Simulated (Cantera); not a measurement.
An isothermal, constant-pressure homogeneous reactor starts with C2H4 : O2 : N2 = 0.018 : 0.012 : 1 (molar parts), equivalence ratio 4.5, at 925 K and 0.987 atm. Integrator tolerance rtol = 1e-08.

Computed with Cantera and GRI-Mech 3.0 (53 species, 325 reactions). GRI-Mech 3.0 was tuned for natural gas; its chemistry of ethylene as a main component is partial and can be far from experiment. GRI-Mech 3.0 stops at C3 and has no aromatics, soot or wall deposition, so with more carbon than oxygen in the feed, carbon stays in small species such as C2H2 where larger ones or solid carbon would form. Below about 1000 K GRI-Mech 3.0 lacks low-temperature oxidation paths.

**Question.** What does this change do: N2 1 to 0.1 parts?

**Answer.** 
```
quantity                                            before                                    after
-----------------  ---------------------------------------  ---------------------------------------
x(C2H4) at 20.0 s  0.00934 (gas-phase equilibrium 7.64e-6)   0.0740 (gas-phase equilibrium 9.01e-6)
x(O2) at 20.0 s     1.88e-7 (gas-phase equilibrium <1e-12)    <1e-12 (gas-phase equilibrium <1e-12)
x(CH2) at 20.0 s     <1e-12 (gas-phase equilibrium <1e-12)    <1e-12 (gas-phase equilibrium <1e-12)
x(CO) at 20.0 s      0.0116 (gas-phase equilibrium 0.0229)     0.0797 (gas-phase equilibrium 0.160)
x(N2O) at 20.0 s   4.02e-10 (gas-phase equilibrium <1e-12)  5.97e-10 (gas-phase equilibrium <1e-12)
```
The temperature is held fixed by assumption; the heat of reaction is taken as removed at once.
